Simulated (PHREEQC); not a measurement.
Part of a PHREEQC output (ion-association model, wateq4f.dat) (species under 1e-09 mol/kgw left out):

```
Initial solution 1.

-----------------------------Solution composition------------------------------

	Elements           Molality       Moles

	Cl                5.200e-02   5.200e-02
	N(5)              2.000e-02   2.000e-02
	Na                5.200e-02   5.200e-02
	Ni                6.500e-03   6.500e-03
	S(6)              6.500e-03   6.500e-03

----------------------------Description of solution----------------------------

                                       pH  =   1.834      Charge balance
                                       pe  =   4.000
                        Activity of water  =   0.997
                 Ionic strength (mol/kgw)  =   8.992e-02
                       Mass of water (kg)  =   1.000e+00
                 Total alkalinity (eq/kg)  =  -2.000e-02
                       Temperature (°C)  =  25.00
                  Electrical balance (eq)  =   1.444e-13
 Percent error, 100*(Cat-|An|)/(Cat+|An|)  =   0.00
                               Iterations  =   9
                                  Total H  = 1.110324e+02
                                  Total O  = 5.559222e+01

----------------------------Distribution of species----------------------------

                                               Log       Log       Log    mole V
   Species          Molality    Activity  Molality  Activity     Gamma  cm³/mol

   H+              1.767e-02   1.466e-02    -1.753    -1.834    -0.081      0.00
   H2O             5.551e+01   9.974e-01     1.744    -0.001     0.000     18.07
Cl            5.200e-02
   Cl-             5.166e-02   3.988e-02    -1.287    -1.399    -0.112     (0)
   NiCl+           2.767e-04   2.178e-04    -3.558    -3.662    -0.104     (0)
   NiCl2           3.090e-05   3.154e-05    -4.510    -4.501     0.009     (0)
N(5)          2.000e-02
   NO3-            2.000e-02   1.524e-02    -1.699    -1.817    -0.118     (0)
Na            5.200e-02
   Na+             5.167e-02   4.076e-02    -1.287    -1.390    -0.103     (0)
   NaSO4-          3.288e-04   2.612e-04    -3.483    -3.583    -0.100     (0)
Ni            6.500e-03
   Ni+2            5.661e-03   2.174e-03    -2.247    -2.663    -0.416     (0)
   NiSO4           5.310e-04   5.421e-04    -3.275    -3.266     0.009     (0)
   NiCl+           2.767e-04   2.178e-04    -3.558    -3.662    -0.104     (0)
   NiCl2           3.090e-05   3.154e-05    -4.510    -4.501     0.009     (0)
   Ni(SO4)2-2      9.693e-08   3.723e-08    -7.014    -7.429    -0.416     (0)
S(6)          6.500e-03
   SO4-2           3.313e-03   1.279e-03    -2.480    -2.893    -0.413     (0)
   HSO4-           2.327e-03   1.823e-03    -2.633    -2.739    -0.106     (0)
   NiSO4           5.310e-04   5.421e-04    -3.275    -3.266     0.009     (0)
   NaSO4-          3.288e-04   2.612e-04    -3.483    -3.583    -0.100     (0)
   Ni(SO4)2-2      9.693e-08   3.723e-08    -7.014    -7.429    -0.416     (0)

------------------------------Saturation indices-------------------------------

  Phase               SI** log IAP   log K(298 K,   1 atm)

  Bunsenite       -11.45      1.00   12.45  NiO
  H2(g)           -11.67    -14.82   -3.15  H2
  H2O(g)           -1.51     -0.00    1.51  H2O
  Halite           -4.37     -2.79    1.58  NaCl
  Mirabilite       -4.57     -5.68   -1.11  Na2SO4:10H2O
  Morenosite       -3.20     -5.56   -2.36  NiSO4:7H2O
  Ni(OH)2          -9.80      1.00   10.80  Ni(OH)2
  Ni4(OH)6SO4     -34.55     -2.55   32.00  Ni4(OH)6SO4
  O2(g)           -59.85    -62.75   -2.89  O2
  Retgersite       -3.52     -5.56   -2.04  NiSO4:6H2O
  Thenardite       -5.49     -5.67   -0.18  Na2SO4

**For a gas, SI = log10(fugacity). Fugacity = pressure * phi / 1 atm.
  For ideal gases, phi = 1.
```

Q: What share of the Ni does its main species hold, and what mean charge does dissolved Ni carry?

A: Ni+2 holds 87 % of the Ni; over all its species the charge per Ni is 1.78.

No solid was allowed to form. Rows of some solids may be left out of the saturation table. The pe isn't typed and stays at its default of 4, so the indices of metals, sulfur and redox gases mean little.
